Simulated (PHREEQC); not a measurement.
Part of a PHREEQC output (ion-association model, wateq4f.dat) (species under 1e-09 mol/kgw left out):

```
Initial solution 1.

-----------------------------Solution composition------------------------------

	Elements           Molality       Moles

	F                 1.146e-03   1.146e-03
	Na                4.600e-05   4.600e-05
	Si                4.500e-04   4.500e-04

----------------------------Description of solution----------------------------

                                       pH  =   3.250      Charge balance
                                       pe  =   4.000
                        Activity of water  =   1.000
                 Ionic strength (mol/kgw)  =   6.278e-04
                       Mass of water (kg)  =   1.000e+00
                 Total alkalinity (eq/kg)  =  -1.100e-03
                       Temperature (°C)  =  25.00
                  Electrical balance (eq)  =  -2.331e-13
 Percent error, 100*(Cat-|An|)/(Cat+|An|)  =  -0.00
                               Iterations  =   9
                                  Total H  = 1.110153e+02
                                  Total O  = 5.550800e+01

----------------------------Distribution of species----------------------------

                                               Log       Log       Log    mole V
   Species          Molality    Activity  Molality  Activity     Gamma  cm³/mol

   H+              5.783e-04   5.627e-04    -3.238    -3.250    -0.012      0.00
   H2O             5.551e+01   1.000e+00     1.744    -0.000     0.000     18.07
F             1.146e-03
   F-              6.161e-04   5.987e-04    -3.210    -3.223    -0.012     (0)
   HF              5.052e-04   5.053e-04    -3.297    -3.296     0.000     (0)
   SiF6-2          3.496e-06   3.122e-06    -5.456    -5.506    -0.049     (0)
   HF2-            1.194e-06   1.161e-06    -5.923    -5.935    -0.012     (0)
   H2F2            6.652e-07   6.653e-07    -6.177    -6.177     0.000     (0)
   NaF             1.540e-08   1.540e-08    -7.813    -7.812     0.000     (0)
Na            4.600e-05
   Na+             4.598e-05   4.470e-05    -4.337    -4.350    -0.012     (0)
   NaF             1.540e-08   1.540e-08    -7.813    -7.812     0.000     (0)
Si            4.500e-04
   H4SiO4          4.465e-04   4.466e-04    -3.350    -3.350     0.000     (0)
   SiF6-2          3.496e-06   3.122e-06    -5.456    -5.506    -0.049     (0)

------------------------------Saturation indices-------------------------------

  Phase               SI** log IAP   log K(298 K,   1 atm)

  Chalcedony        0.20     -3.35   -3.55  SiO2
  Cristobalite      0.24     -3.35   -3.59  SiO2
  H2(g)           -14.50    -17.65   -3.15  H2
  H2O(g)           -1.51     -0.00    1.51  H2O
  O2(g)           -54.19    -57.08   -2.89  O2
  Quartz            0.63     -3.35   -3.98  SiO2
  Silicagel        -0.33     -3.35   -3.02  SiO2
  SiO2(a)          -0.64     -3.35   -2.71  SiO2

**For a gas, SI = log10(fugacity). Fugacity = pressure * phi / 1 atm.
  For ideal gases, phi = 1.
```

Q: What share of the F does its main species hold, and what mean charge does dissolved F carry?

A: F- holds 54 % of the F; over all its species the charge per F is -0.54.

Precipitation was switched off in this run. The solution is supersaturated, for example in Quartz (slow to form), Chalcedony (slow to form), so a real one may precipitate; this is no full list. SiF6-2 is the database's only silicon fluoride. Rows of some solids may be left out of the saturation table. The pe isn't typed and stays at its default of 4, so the indices of metals, sulfur and redox gases mean little.
